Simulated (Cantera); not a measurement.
Source: NASA polynomial tables (part measured, part estimated), evaluated in Cantera. Values are per mole of reaction as written; species without (g) are pure solids or liquids, kept so even where they would boil at 1 bar. TiO: taken at fixed stoichiometry.

TiO(g) + Ti3O5 ⇌ 2 Ti2O3, with ΔH° = -636.8 kJ and ΔS° = -207.7 J/K at 300 K.

Question: How far is the shortcut ΔG° ≈ ΔH°(300 K) − T·ΔS°(300 K) from the full temperature-dependent value at 1300, 1400, 1500, 1600, 1700, 1800, 1900 K?

Answer: 
```tsv
T (K)	shortcut (kJ)	full (kJ)	difference (kJ)	difference in log10 K
1300	-366.8	-375.6	8.8	-0.35
1400	-346.0	-358.0	11.9	-0.45
1500	-325.3	-340.5	15.3	-0.53
1600	-304.5	-323.3	18.8	-0.61
1700	-283.7	-306.2	22.5	-0.69
1800	-262.9	-289.2	26.3	-0.76
1900	-242.2	-272.4	30.2	-0.83
```
The shortcut ignores the heat-capacity change of the reaction.
